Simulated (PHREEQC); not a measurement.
Part of a PHREEQC output (ion-association model, phreeqc.dat) (species under 1e-09 mol/kgw left out):

```
Initial solution 1.

-----------------------------Solution composition------------------------------

	Elements           Molality       Moles

	Ca                6.500e-03   6.500e-03
	Mg                8.600e-02   8.600e-02
	Na                6.200e-02   6.200e-02
	S(6)              1.235e-01   1.235e-01

----------------------------Description of solution----------------------------

                                       pH  =   7.004      Charge balance
                                       pe  =   4.000
    Specific Conductance (µS/cm,  15°C)  = 9329
                        Density (g/cm³)  =   1.01433
                               Volume (L)  =   1.00129
                        Activity of water  =   0.996
                 Ionic strength (mol/kgw)  =   2.633e-01
                       Mass of water (kg)  =   1.000e+00
                 Total alkalinity (eq/kg)  =  -4.042e-17
                       Temperature (°C)  =  15.00
                  Electrical balance (eq)  =  -3.619e-13
 Percent error, 100*(Cat-|An|)/(Cat+|An|)  =  -0.00
                               Iterations  =   8
                                  Total H  = 1.110124e+02
                                  Total O  = 5.600022e+01

----------------------------Distribution of species----------------------------

                                               Log       Log       Log    mole V
   Species          Molality    Activity  Molality  Activity     Gamma  cm³/mol

   H+              1.256e-07   9.915e-08    -6.901    -7.004    -0.103      0.00
   OH-             6.622e-08   4.558e-08    -7.179    -7.341    -0.162     -3.93
   H2O             5.551e+01   9.962e-01     1.744    -0.002     0.000     18.03
Ca            6.500e-03
   Ca+2            3.421e-03   1.041e-03    -2.466    -2.982    -0.517    -17.37
   CaSO4           3.078e-03   3.271e-03    -2.512    -2.485     0.026      7.06
   CaHSO4+         2.525e-09   1.869e-09    -8.598    -8.728    -0.131     (0)
   CaOH+           2.345e-09   1.737e-09    -8.630    -8.760    -0.131     (0)
Mg            8.600e-02
   MgSO4           4.427e-02   4.704e-02    -1.354    -1.328     0.026      5.40
   Mg+2            4.173e-02   1.372e-02    -1.380    -1.863    -0.483    -20.52
   MgOH+           2.612e-07   1.967e-07    -6.583    -6.706    -0.123     (0)
Na            6.200e-02
   Na+             5.686e-02   4.203e-02    -1.245    -1.376    -0.131     -1.42
   NaSO4-          5.139e-03   3.766e-03    -2.289    -2.424    -0.135     18.24
S(6)          1.235e-01
   SO4-2           7.101e-02   1.909e-02    -1.149    -1.719    -0.571     14.54
   MgSO4           4.427e-02   4.704e-02    -1.354    -1.328     0.026      5.40
   NaSO4-          5.139e-03   3.766e-03    -2.289    -2.424    -0.135     18.24
   CaSO4           3.078e-03   3.271e-03    -2.512    -2.485     0.026      7.06
   HSO4-           2.016e-07   1.493e-07    -6.695    -6.826    -0.131     39.85
   CaHSO4+         2.525e-09   1.869e-09    -8.598    -8.728    -0.131     (0)

------------------------------Saturation indices-------------------------------

  Phase               SI** log IAP   log K(288 K,   1 atm)

  Gypsum           -0.12     -4.70   -4.58  CaSO4:2H2O
  H2(g)           -22.04    -25.11   -3.07  H2
  H2O(g)           -1.77     -0.00    1.77  H2O
  O2(g)           -42.68    -45.50   -2.81  O2

**For a gas, SI = log10(fugacity). Fugacity = pressure * phi / 1 atm.
  For ideal gases, phi = 1.
```

What share of the Mg does its main species hold, and what mean charge does dissolved Mg carry?

MgSO4 holds 51 % of the Mg; over all its species the charge per Mg is 0.97.

No solid was allowed to form. Rows of some solids may be left out of the saturation table. The pe isn't typed and stays at its default of 4, so the indices of metals, sulfur and redox gases mean little. Solids whose constants lack an enthalpy keep their 25 °C log K in the table.
